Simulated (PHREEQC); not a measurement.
Part of a PHREEQC output (ion-association model, wateq4f.dat) (species under 1e-09 mol/kgw left out):

```
Initial solution 1.

-----------------------------Solution composition------------------------------

	Elements           Molality       Moles

	C(4)              4.100e-03   4.100e-03
	Cl                2.000e-01   2.000e-01
	Mg                1.000e-01   1.000e-01
	Na                4.100e-03   4.100e-03
	S(6)              3.800e-05   3.800e-05

----------------------------Description of solution----------------------------

                                       pH  =   7.188      Charge balance
                                       pe  =   4.000
                        Activity of water  =   0.995
                 Ionic strength (mol/kgw)  =   3.010e-01
                       Mass of water (kg)  =   1.000e+00
                 Total alkalinity (eq/kg)  =   4.100e-03
                       Total CO2 (mol/kg)  =   4.100e-03
                       Temperature (°C)  =  75.00
                  Electrical balance (eq)  =   1.471e-16
 Percent error, 100*(Cat-|An|)/(Cat+|An|)  =   0.00
                               Iterations  =   7
                                  Total H  = 1.110163e+02
                                  Total O  = 5.551855e+01

----------------------------Distribution of species----------------------------

                                               Log       Log       Log    mole V
   Species          Molality    Activity  Molality  Activity     Gamma  cm³/mol

   OH-             4.613e-06   2.992e-06    -5.336    -5.524    -0.188     (0)
   H+              8.477e-08   6.487e-08    -7.072    -7.188    -0.116      0.00
   H2O             5.551e+01   9.948e-01     1.744    -0.002     0.000     18.48
C(4)          4.100e-03
   HCO3-           2.472e-03   1.730e-03    -2.607    -2.762    -0.155     (0)
   MgHCO3+         1.290e-03   8.560e-04    -2.890    -3.068    -0.178     (0)
   CO2             2.209e-04   2.368e-04    -3.656    -3.626     0.030     (0)
   MgCO3           1.056e-04   1.131e-04    -3.977    -3.946     0.030     (0)
   CO3-2           8.327e-06   1.999e-06    -5.080    -5.699    -0.620     (0)
   NaHCO3          2.600e-06   2.786e-06    -5.585    -5.555     0.030     (0)
   NaCO3-          1.320e-06   9.240e-07    -5.879    -6.034    -0.155     (0)
Cl            2.000e-01
   Cl-             2.000e-01   1.311e-01    -0.699    -0.882    -0.183     (0)
Mg            1.000e-01
   Mg+2            9.851e-02   2.752e-02    -1.007    -1.560    -0.554     (0)
   MgHCO3+         1.290e-03   8.560e-04    -2.890    -3.068    -0.178     (0)
   MgCO3           1.056e-04   1.131e-04    -3.977    -3.946     0.030     (0)
   MgOH+           1.012e-04   7.321e-05    -3.995    -4.135    -0.141     (0)
   MgSO4           3.038e-05   3.256e-05    -4.517    -4.487     0.030     (0)
Na            4.100e-03
   Na+             4.096e-03   2.864e-03    -2.388    -2.543    -0.155     (0)
   NaHCO3          2.600e-06   2.786e-06    -5.585    -5.555     0.030     (0)
   NaCO3-          1.320e-06   9.240e-07    -5.879    -6.034    -0.155     (0)
   NaSO4-          4.506e-08   3.154e-08    -7.346    -7.501    -0.155     (0)
S(6)          3.800e-05
   MgSO4           3.038e-05   3.256e-05    -4.517    -4.487     0.030     (0)
   SO4-2           7.578e-06   1.675e-06    -5.120    -5.776    -0.656     (0)
   NaSO4-          4.506e-08   3.154e-08    -7.346    -7.501    -0.155     (0)

------------------------------Saturation indices-------------------------------

  Phase               SI** log IAP   log K(348 K,   1 atm)

  Brucite          -1.18     12.81   13.99  Mg(OH)2
  CO2(g)           -1.75     -3.63   -1.87  CO2
  Epsomite         -5.51     -7.35   -1.84  MgSO4:7H2O
  H2(g)           -22.38    -25.71   -3.34  H2
  H2O(g)           -0.40     -0.00    0.40  H2O
  Halite           -5.10     -3.43    1.68  NaCl
  Magnesite         1.42     -7.26   -8.68  MgCO3
  Mirabilite      -11.77    -10.88    0.88  Na2SO4:10H2O
  Nahcolite        -5.15     -5.30   -0.16  NaHCO3
  Natron          -11.15    -10.81    0.35  Na2CO3:10H2O
  O2(g)           -24.05    -27.14   -3.10  O2
  Thenardite      -10.62    -10.86   -0.24  Na2SO4
  Thermonatrite   -10.62    -10.79   -0.17  Na2CO3:H2O
  Trona           -13.41    -16.09   -2.69  NaHCO3:Na2CO3:2H2O

**For a gas, SI = log10(fugacity). Fugacity = pressure * phi / 1 atm.
  For ideal gases, phi = 1.
```

### Question
What share of the Mg does its main species hold, and what mean charge does dissolved Mg carry?

### Answer
Mg+2 holds 98 % of the Mg; over all its species the charge per Mg is 1.98.

No solid was allowed to form. Examples of supersaturated solids here: Magnesite (slow to form). Others may be too. Away from 25 °C the constants follow the database's enthalpies or fits; those with neither stay at their 25 °C values. Rows of some solids may be left out of the saturation table. The pe isn't typed and stays at its default of 4, so the indices of metals, sulfur and redox gases mean little. Solids whose constants lack an enthalpy keep their 25 °C log K in the table.
